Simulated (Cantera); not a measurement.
What does this Cantera script print?

```python
import numpy as np
import cantera as ct

gas = ct.Solution("gri30.yaml")
gas.TPX = 1325, 400000, {'CH2O': 0.0024, 'O2': 0.042, 'N2': 1, 'H2': 0.087}
inlet = ct.Reservoir(gas, clone=True)

reactor = ct.IdealGasConstPressureReactor(gas, energy="off", clone=False)
exhaust = ct.Reservoir(gas, clone=True)
tau = [1.3, 0.45, 0.16, 0.054, 0.019, 0.0065, 0.0023, 0.00079, 0.00027][0]
for a, b in ((inlet, reactor), (reactor, exhaust)):
    ct.MassFlowController(a, b, mdot=lambda t: reactor.mass / tau)
net = ct.ReactorNet([reactor])
show = ['CH2O', 'O2', 'CO2', 'H2', 'CH2CO', 'H2O2']

rows = []
print(f"{'tau/s':>10s}{'T/K':>9s}" + "".join(f"{s:>11s}" for s in show))
for tau in [1.3, 0.45, 0.16, 0.054, 0.019, 0.0065, 0.0023, 0.00079, 0.00027]:
    net.initial_time = 0.0
    net.advance(30 * tau)
    before = gas.X
    net.advance(40 * tau)
    drift = np.max(np.abs(gas.X - before) / (gas.X + 1e-9))
    rows.append([gas.T, *gas[show].X, drift])
    print(f"{tau:10.3e}{gas.T:9.1f}" + "".join(f"{x:11.3e}" for x in gas[show].X))
```

Output:

```
     tau/s      T/K       CH2O         O2        CO2         H2      CH2CO       H2O2
 1.300e+00   1325.0  4.151e-08  3.055e-05  1.868e-03  6.853e-03  1.232e-13  4.701e-09
 4.500e-01   1325.0  7.131e-08  5.296e-05  1.860e-03  6.874e-03  2.677e-13  1.144e-08
 1.600e-01   1325.0  1.212e-07  9.141e-05  1.847e-03  6.913e-03  5.343e-13  2.637e-08
 5.400e-02   1325.0  2.128e-07  1.646e-04  1.822e-03  6.993e-03  1.025e-12  5.986e-08
 1.900e-02   1325.0  3.686e-07  2.952e-04  1.780e-03  7.149e-03  1.800e-12  1.227e-07
 6.500e-03   1325.0  6.549e-07  5.488e-04  1.706e-03  7.483e-03  3.087e-12  2.366e-07
 2.300e-03   1325.0  1.154e-06  1.012e-03  1.586e-03  8.144e-03  5.169e-12  4.116e-07
 7.900e-04   1325.0  2.085e-06  1.884e-03  1.390e-03  9.475e-03  8.846e-12  6.684e-07
 2.700e-04   1325.0  3.799e-06  3.423e-03  1.117e-03  1.195e-02  1.522e-11  1.004e-06
```

Computed with Cantera and GRI-Mech 3.0 (53 species, 325 reactions). The temperature is held fixed by assumption; the heat of reaction is taken as removed at once.
